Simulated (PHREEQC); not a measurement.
0.01 mol of Celestite (SrSO4) is brought to equilibrium with 1 kg of water holding 1 mmol/kgw NaCl, at 25 °C, the pH being set by adding NaOH or HCl. Oxygen alone is held at its pressure in air (log pO2 = -0.68). No CO2 enters from the air. Only these solids could form: Celestite.

Computed with PHREEQC (ion-association model, phreeqc.dat).

```tsv
pH	dissolved Sr (mol/kgw)	dissolved S (mol/kgw)	HSO4- (mol/kgw)	SrOH+ (mol/kgw)	NaSO4- (mol/kgw)
2	0.00103	0.00103	0.000397	0	1.80e-6
2.69	0.000737	0.000737	9.36e-5	1.38e-14	2.17e-6
3.38	0.000665	0.000665	1.99e-5	6.29e-14	2.30e-6
4.06	0.000650	0.000650	4.21e-6	2.96e-13	2.33e-6
4.75	0.000646	0.000646	8.61e-7	1.45e-12	2.33e-6
5.44	0.000646	0.000646	1.76e-7	7.07e-12	2.33e-6
6.12	0.000646	0.000646	3.67e-8	3.38e-11	2.34e-6
6.81	0.000646	0.000646	7.50e-9	1.66e-10	2.34e-6
7.5	0.000646	0.000646	1.53e-9	8.12e-10	2.34e-6
8.19	0.000646	0.000646	3.13e-10	3.98e-9	2.34e-6
8.88	0.000646	0.000646	6.38e-11	1.95e-8	2.35e-6
9.56	0.000647	0.000647	1.33e-11	9.33e-8	2.43e-6
10.25	0.000650	0.000650	2.73e-12	4.57e-7	2.78e-6
10.94	0.000667	0.000667	5.60e-13	2.25e-6	4.55e-6
11.62	0.000735	0.000735	1.20e-13	1.11e-5	1.32e-5
12.31	0.000971	0.000971	2.60e-14	5.79e-5	5.89e-5
13	0.00173	0.00173	0	0.000326	0.000314
```

Complexes and solids missing from the database can't appear.
